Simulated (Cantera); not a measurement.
Charge: 1 mol Si, 0.55 mol H2O, a varied amount of H2, 0.012 mol N2O, at 0.0240 Torr.

These are equilibrium values from Cantera (NASA tables, ideal gas, pure condensed phases), not measurements of a reactor. Candidate condensed phases: H2O, Si, SiO2, Si2N2O, Si3N4; 35 gas species. Mutual solubility and eutectic melting of coexisting phases are not modelled. The tables hold silica as quartz up to 1696 K and as liquid above; real silica turns to tridymite and cristobalite and melts near 1996 K. Equilibrium is a limit: real reactors are often held back by kinetics, nucleation or transport.

Question: What condenses at these points (T in °C, n(H2) in mol): (1827, 34); (927, 75); (1227, 61); (1227, 51); (827, 19); (727, 23); (827, 19)?

Answer: 
```
T (°C)  n(H2) in mol    condensed phases  Si condensed (%)
------  ------------  ------------------  ----------------
1827              34            gas only               0.0
927               75         Si + Si2N2O              45.0
1227              61                  Si              41.7
1227              51                  Si              42.0
827               19  Si + SiO2 + Si2N2O              98.6
727               23  Si + SiO2 + Si2N2O             100.0
827               19  Si + SiO2 + Si2N2O              98.6
```
